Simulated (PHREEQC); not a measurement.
Part of a PHREEQC output (ion-association model, phreeqc.dat) (species under 1e-09 mol/kgw left out):

```
Initial solution 1.

-----------------------------Solution composition------------------------------

	Elements           Molality       Moles

	B                 3.600e-02   3.600e-02
	Cu(2)             2.500e-01   2.500e-01
	S(6)              2.516e-01   2.516e-01

----------------------------Description of solution----------------------------

                                       pH  =   3.569      Charge balance
                                       pe  =   4.000
    Specific Conductance (µS/cm,  80°C)  = 38006
                        Density (g/cm³)  =   1.00990
                               Volume (L)  =   1.03208
                        Activity of water  =   0.993
                 Ionic strength (mol/kgw)  =   4.602e-01
                       Mass of water (kg)  =   1.000e+00
                 Total alkalinity (eq/kg)  =  -3.200e-03
                       Temperature (°C)  =  80.00
                  Electrical balance (eq)  =   5.071e-14
 Percent error, 100*(Cat-|An|)/(Cat+|An|)  =   0.00
                               Iterations  =  31
                                  Total H  = 1.111243e+02
                                  Total O  = 5.662094e+01

----------------------------Distribution of species----------------------------

                                               Log       Log       Log    mole V
   Species          Molality    Activity  Molality  Activity     Gamma  cm³/mol

   H+              3.608e-04   2.697e-04    -3.443    -3.569    -0.126      0.00
   OH-             1.557e-09   9.492e-10    -8.808    -9.023    -0.215     -3.11
   H2O             5.551e+01   9.931e-01     1.744    -0.003     0.000     18.54
B             3.600e-02
   H3BO3           3.600e-02   4.002e-02    -1.444    -1.398     0.046     41.75
   H2BO3-          2.828e-07   1.993e-07    -6.549    -6.701    -0.152     (0)
Cu(2)         2.500e-01
   CuSO4           1.345e-01   1.496e-01    -0.871    -0.825     0.046     16.92
   Cu+2            1.152e-01   2.565e-02    -0.939    -1.591    -0.652    -26.46
   Cu2(OH)2+2      1.592e-04   3.925e-05    -3.798    -4.406    -0.608     (0)
   CuOH+           1.504e-06   9.447e-07    -5.823    -6.025    -0.202     (0)
   Cu(OH)2         6.537e-09   7.268e-09    -8.185    -8.139     0.046     (0)
S(6)          2.516e-01
   CuSO4           1.345e-01   1.496e-01    -0.871    -0.825     0.046     16.92
   SO4-2           1.139e-01   2.072e-02    -0.943    -1.684    -0.740     19.13
   HSO4-           3.159e-03   2.226e-03    -2.500    -2.652    -0.152     42.23

------------------------------Saturation indices-------------------------------

  Phase               SI** log IAP   log K(353 K,   1 atm)

  H2(g)           -15.36    -18.49   -3.13  H2
  H2O(g)           -0.34     -0.00    0.33  H2O
  O2(g)           -37.32    -40.42   -3.11  O2

**For a gas, SI = log10(fugacity). Fugacity = pressure * phi / 1 atm.
  For ideal gases, phi = 1.
```

Question: What share of the Cu does its main species hold, and what mean charge does dissolved Cu carry?

Answer: CuSO4 holds 54 % of the Cu; over all its species the charge per Cu is 0.92.

No solid was allowed to form. Away from 25 °C the constants follow the database's enthalpies or fits; those with neither stay at their 25 °C values. Rows of some solids may be left out of the saturation table. The pe isn't typed and stays at its default of 4, so the indices of metals, sulfur and redox gases mean little. Solids whose constants lack an enthalpy keep their 25 °C log K in the table.
